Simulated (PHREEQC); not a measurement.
0.016 g of hydrous ferric oxide (600 m²/g; 0.2 weak and 0.005 strong sites per Fe, Dzombak-Morel constants, diffuse double layer) in 1 kg of water with 0.3 mol/kgw of an inert sodium salt and 6.3e-07 mol/kgw CdCl2 and 3.5e-05 mol/kgw Ag2SO4, at 25 °C; the pH is set by adding NaOH or the inert anion's acid. Oxygen is held at 0.21 atm. The system is closed to CO2. Precipitation was switched off in this run.

Base run: PHREEQC, ion-association model, wateq4f.dat. Each further column changes one thing. The table gives Cd sorbed (%).

```json
[
 {"pH": "4", "base": "0.0", "no electrostatic term (-no_edl)": "0.0", "background salt from 0.3 to 0.03 mol/kgw": "0.0", "oxide from 0.016 to 0.08 g/kgw": "0.0", "0.00015 mol/kgw Na2SO4 added": "0.0"},
 {"pH": "4.67", "base": "0.0", "no electrostatic term (-no_edl)": "0.0", "background salt from 0.3 to 0.03 mol/kgw": "0.0", "oxide from 0.016 to 0.08 g/kgw": "0.0", "0.00015 mol/kgw Na2SO4 added": "0.0"},
 {"pH": "6", "base": "1.2", "no electrostatic term (-no_edl)": "3.4", "background salt from 0.3 to 0.03 mol/kgw": "1.5", "oxide from 0.016 to 0.08 g/kgw": "5.6", "0.00015 mol/kgw Na2SO4 added": "1.3"},
 {"pH": "6.67", "base": "5.9", "no electrostatic term (-no_edl)": "24.3", "background salt from 0.3 to 0.03 mol/kgw": "6.3", "oxide from 0.016 to 0.08 g/kgw": "24.6", "0.00015 mol/kgw Na2SO4 added": "6.2"},
 {"pH": "7.33", "base": "19.4", "no electrostatic term (-no_edl)": "41.1", "background salt from 0.3 to 0.03 mol/kgw": "22.4", "oxide from 0.016 to 0.08 g/kgw": "56.6", "0.00015 mol/kgw Na2SO4 added": "19.5"},
 {"pH": "8.67", "base": "91.7", "no electrostatic term (-no_edl)": "80.6", "background salt from 0.3 to 0.03 mol/kgw": "96.0", "oxide from 0.016 to 0.08 g/kgw": "98.4", "0.00015 mol/kgw Na2SO4 added": "91.7"},
 {"pH": "9.33", "base": "98.7", "no electrostatic term (-no_edl)": "87.5", "background salt from 0.3 to 0.03 mol/kgw": "99.6", "oxide from 0.016 to 0.08 g/kgw": "99.8", "0.00015 mol/kgw Na2SO4 added": "98.7"},
 {"pH": "10", "base": "99.6", "no electrostatic term (-no_edl)": "86.4", "background salt from 0.3 to 0.03 mol/kgw": "99.9", "oxide from 0.016 to 0.08 g/kgw": "100.0", "0.00015 mol/kgw Na2SO4 added": "99.6"},
 {"pH": "11.33", "base": "93.0", "no electrostatic term (-no_edl)": "13.9", "background salt from 0.3 to 0.03 mol/kgw": "97.3", "oxide from 0.016 to 0.08 g/kgw": "99.9", "0.00015 mol/kgw Na2SO4 added": "93.0"},
 {"pH": "12", "base": "63.4", "no electrostatic term (-no_edl)": "0.9", "background salt from 0.3 to 0.03 mol/kgw": "84.0", "oxide from 0.016 to 0.08 g/kgw": "98.6", "0.00015 mol/kgw Na2SO4 added": "63.4"}
]
```

In at least one series the solution becomes supersaturated in solids that the run did not let form, among them Ag2O.
